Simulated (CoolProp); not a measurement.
A single-stage vapour-compression cycle with the fluid: evaporating at 215.15 K (dew point), condensing at 285.15 K (bubble point), superheat 10 K, subcooling 0 K, compressor efficiency 0.8, no pressure losses. The same conditions are run with several fluids, on thermodynamics alone (safety and materials aside).

Values from CoolProp's reference Helmholtz-energy equation of state of each fluid (propylene: Lemmon 2013; R227EA: Lemmon 2016; ammonia: Gao 2020; propane: Lemmon 2009; CHF3 (R23): Penoncello 2003).

```csv
fluid,cooling COP,pressure ratio,discharge temperature (K),refrigerating effect (kJ/kg),volumetric capacity (kJ/m³)
propylene,1.80,13.4,346.5,301,425
R227EA,1.62,27.5,298.3,80.1,79.9
ammonia,1.71,26.5,525.9,1140,261
propane,1.80,14.2,334.8,290,330
CHF3 (R23),1.39,10.0,362.9,118,1630
```
